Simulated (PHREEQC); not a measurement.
Synthetic water in mmol/kgw, 84 °C, pH 3.07, pe 12.6: Na 4.01; K 0.000276; Ca 2.41; Mg 1.81; Cl 2.19; S(6) 6.1; Al 0.0017; Ba 0.00309; Li 0.00741; Zn 0.308; Sr 0.0339; Cd 0.0125.

Valence states are taken as typed.

Computed with PHREEQC (ion-association model, wateq4f.dat).

- ionic strength: 0.0170 mol/kgw
- total alkalinity: -1.85 meq/kg
- charge-balance error: 3.0 %

```csv
species,molality,activity,log γ
Na+,0.00396,0.00343,-0.063
SO4-2,0.00353,0.00200,-0.247
Cl-,0.00218,0.00188,-0.065
Ca+2,0.00177,0.00101,-0.243
H+,0.000963,0.000851,-0.054
Mg+2,0.000924,0.000534,-0.238
MgSO4,0.000886,0.000890,0.002
HSO4-,0.000879,0.000761,-0.063
CaSO4,0.000635,0.000637,0.002
```

No solid was allowed to form. Examples of supersaturated solids here: Barite. Others may be too. At this temperature some constants are extrapolated from 25 °C, and those without enthalpy data are left unchanged.
